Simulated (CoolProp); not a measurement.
A single-stage vapour-compression cycle with R1123: evaporating at 210.15 K (dew point), condensing at 265.15 K (bubble point), superheat 8 K, subcooling 5 K, compressor efficiency 0.75, no pressure losses. Each further row changes one setting.

Computed with CoolProp (reference Helmholtz-energy equation of state, Akasaka 2020).

```json
[
 {"case": "as stated", "cooling COP": "2.28", "pressure ratio": "9.22", "discharge temperature (K)": "318.9", "refrigerating effect (kJ/kg)": "166", "volumetric capacity (kJ/m³)": "713"},
 {"case": "evaporating temperature 215.15 K", "cooling COP": "2.63", "pressure ratio": "7.13", "discharge temperature (K)": "312.9", "refrigerating effect (kJ/kg)": "168", "volumetric capacity (kJ/m³)": "922"},
 {"case": "condensing temperature 260.15 K", "cooling COP": "2.58", "pressure ratio": "7.86", "discharge temperature (K)": "311.2", "refrigerating effect (kJ/kg)": "173", "volumetric capacity (kJ/m³)": "744"},
 {"case": "subcooling 10 K", "cooling COP": "2.37", "pressure ratio": "9.22", "discharge temperature (K)": "318.9", "refrigerating effect (kJ/kg)": "173", "volumetric capacity (kJ/m³)": "744"},
 {"case": "superheat 18 K", "cooling COP": "2.27", "pressure ratio": "9.22", "discharge temperature (K)": "330.2", "refrigerating effect (kJ/kg)": "173", "volumetric capacity (kJ/m³)": "708"},
 {"case": "compressor efficiency 0.65", "cooling COP": "1.97", "pressure ratio": "9.22", "discharge temperature (K)": "330.7", "refrigerating effect (kJ/kg)": "166", "volumetric capacity (kJ/m³)": "713"}
]
```
